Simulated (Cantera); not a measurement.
Mixture: C₂H₄ : O₂ : N₂ = 1 : 5 : 22 (molar parts), at 400000 Pa, adiabatic and at constant volume. Ignition delay is the time to a rise of 400 K.

Model: GRI-Mech 3.0 (53 species, 325 reactions), integrated in Cantera. GRI-Mech 3.0 was tuned for natural gas; its chemistry of ethylene as a main component is partial and can be far from experiment.

Question: What does this change do: O2 5 to 2.8 parts?

Answer: 
```tsv
quantity	before	after
delay at 1250 K	0.193 ms	0.253 ms
delay at 1325 K	48.2 µs	57.1 µs
delay at 1400 K	22.9 µs	26.4 µs
delay at 1475 K	14.0 µs	16.2 µs
delay at 1550 K	9.64 µs	11.2 µs
delay at 1625 K	7.09 µs	8.32 µs
delay at 1700 K	5.45 µs	6.46 µs
apparent activation energy between 1550 and 1700 K	83 kJ/mol	80 kJ/mol
```

Question: What does this change do: 0.53 parts H2 added?

Answer: 
| quantity | before | after |
|---|---|---|
| delay at 1250 K | 0.193 ms | 66.0 µs |
| delay at 1325 K | 48.2 µs | 24.1 µs |
| delay at 1400 K | 22.9 µs | 13.4 µs |
| delay at 1475 K | 14.0 µs | 8.90 µs |
| delay at 1550 K | 9.64 µs | 6.49 µs |
| delay at 1625 K | 7.09 µs | 5.02 µs |
| delay at 1700 K | 5.45 µs | 4.02 µs |
| apparent activation energy between 1550 and 1700 K | 83 kJ/mol | 70 kJ/mol |
Where the delays flatten at high temperature, the 400 K rule measures the pace of heat release, not the induction time.
